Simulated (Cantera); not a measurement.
A closed system holds: 1 mol SF6, 0.066 mol SO2, equilibrated at 977 °C and 7.50 Torr.

Method: chemical equilibrium by Gibbs-energy minimisation in Cantera with the NASA 1993 tables (ideal gas, pure condensed phases). Candidate condensed phases: S; 25 gas species. The tables' values for SOF2, SF5, SF3 are old estimates; treat these amounts as uncertain. Kinetics and transport are ignored.

Base state: SF6 0.846, SF4 0.0664, SO2F2 0.0572, F 0.0235, SOF2 0.00595, SF5 0.000275, O2 0.000219, SF3 8.90e-5 (mole fractions); condensed: gas only.

**Question.** What changes in the equilibrium state with this change: temperature from 977 °C to 700 °C?

**Answer.** 
```csv
species,before,after
SF6,0.846,0.880
SO2F2,0.0572,0.0584
SF4,0.0664,0.0549
F,0.0235,5.45e-6
O2,0.000219,1.38e-9
F2,1.07e-5,<1e-9
```
The tables' values for SOF2, SF3, SF5 are old estimates; treat these amounts as uncertain.
